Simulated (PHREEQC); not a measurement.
PHREEQC input (ion-association model, wateq4f.dat):

```
SOLUTION_MASTER_SPECIES
  An  An-  0  An  62.0  # stands for a non-complexing anion
SOLUTION_SPECIES
  An- = An-
    -log_k 0
    -gamma 3.0 0
PHASES
  Fix_H+
    H+ = H+
    -log_k 0
SOLUTION 1
  temp 25
  units mmol/kgw
  pH 7 charge
  Cl 0.186
  Cd 0.093
  Na 300
  An 300
END
SELECTED_OUTPUT 1
  -reset false
  -pH true
  -pe true
  -ionic_strength true
  -water true
  -totals Cd Cl Na
  -molalities Hfo_wOH Hfo_wOH2+ Hfo_wO- Hfo_sOH Hfo_sOH2+ Hfo_sO- Hfo_sOCd+ Hfo_wOCd+
  -saturation_indices Cd(OH)2 CdOHCl Halite
USER_PUNCH 1
  -headings sigma psi
  10 PUNCH EDL("sigma", "Hfo"), EDL("psi", "Hfo")
PRINT
  -reset false
USE solution 1
SURFACE 1
  Hfo_wOH 0.000359551 600 0.16
  Hfo_sOH 8.98876e-06
EQUILIBRIUM_PHASES 1
  Fix_H+ -4 HAn 10
    -force_equality true
  O2(g) -0.68 10
END
# ... the last block is repeated for the other 12 points of pH, with NaOH or the acid as the point needs
```

Selected output (columns that matter, 9 of 13 rows; pH added in front):

```
pH	mu	Cd	Na	m_Hfo_wOH	m_Hfo_wOH2+	m_Hfo_wO-	m_Hfo_sOH	m_Hfo_sOH2+	m_Hfo_sO-	si_Cd(OH)2	si_CdOHCl	si_Halite	sigma	psi
4	0.30058	9.2997e-05	0.3	2.0798e-05	0.00033872	2.9253e-08	5.1974e-07	8.4649e-06	7.3105e-10	-10.231	-7.995	-6.1434	0.34895	0.12294
5	0.30042	9.2738e-05	0.3	9.6781e-05	0.00026195	8.1915e-07	2.3503e-06	6.3613e-06	1.9893e-08	-8.2322	-6.9962	-6.1434	0.26911	0.10989
5.5	0.30038	9.1294e-05	0.3	0.00015059	0.00020641	2.5167e-06	3.0646e-06	4.2008e-06	5.1218e-08	-7.239	-6.503	-6.1433	0.21083	0.097788
6	0.30034	8.7193e-05	0.3	0.00019983	0.00015352	5.9586e-06	1.9049e-06	1.4634e-06	5.68e-08	-6.2589	-6.0229	-6.1433	0.15557	0.083084
7	0.30026	7.4274e-05	0.3	0.00025603	7.3115e-05	2.0539e-05	9.5805e-08	2.736e-08	7.6855e-09	-4.3287	-5.0925	-6.1431	0.071689	0.049353
8	0.30019	2.0118e-05	0.30012	0.00021674	1.7535e-05	6.1371e-05	1.2683e-08	1.0261e-09	3.5913e-09	-2.8972	-4.6604	-6.1423	0.029192	0.022599
8.5	0.30019	5.0334e-06	0.30017	0.00018347	8.7263e-06	8.8366e-05	8.6903e-09	4.1334e-10	4.1857e-09	-2.5022	-4.7652	-6.1421	0.0083657	0.0066685
9	0.30021	9.3334e-07	0.30021	0.00015823	5.0681e-06	0.00011316	7.1257e-09	2.2824e-10	5.0963e-09	-2.2442	-5.0072	-6.142	-0.016118	-0.012752
10	0.30037	4.4934e-08	0.30041	0.00010504	1.4955e-06	0.00016903	4.6807e-09	6.6637e-11	7.5319e-09	-1.7095	-5.4725	-6.1417	-0.074972	-0.051076
```
